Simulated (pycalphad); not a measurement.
# Effect of Si content in Ti-Si

All values are pycalphad results on the COST 507 light-alloy database (1999) (1 atm), not direct measurements. These are 1990s assessments: newer ones move some temperatures and phases. Phase fractions are per mole of atoms. Diffusion is slow at the low end, where real alloys seldom reach equilibrium.

| alloy | liquidus (K) | first solid | solidus (K) | phases at 800 K |
|---|---|---|---|---|
| Ti-0.6188Si (wt.%) | 1922 | BCC_A2 | 1805 | HCP_A3 0.97, SITI3 0.03 |
| Ti-1.237Si (wt.%) | 1904 | BCC_A2 | 1721 | HCP_A3 0.93, SITI3 0.07 |
| Ti-2.502Si (wt.%) | 1868 | BCC_A2 | 1633 | HCP_A3 0.85, SITI3 0.15 |
| Ti-5.093Si (wt.%) | 1776 | BCC_A2 | 1613 | HCP_A3 0.68, SITI3 0.32 |
| Ti-7.779Si (wt.%) | 1633 | BCC_A2 | 1613 | HCP_A3 0.50, SITI3 0.50 |
| Ti-10.57Si (wt.%) | 1785 | SI3TI5 | 1613 | SITI3 0.67, HCP_A3 0.33 |

Database names, with the compositions (at.%) that they take in these runs: SITI3: Ti 75 Si 25; SI3TI5: Ti 64 Si 36. BCC_A2 is bcc; HCP_A3 is hcp.
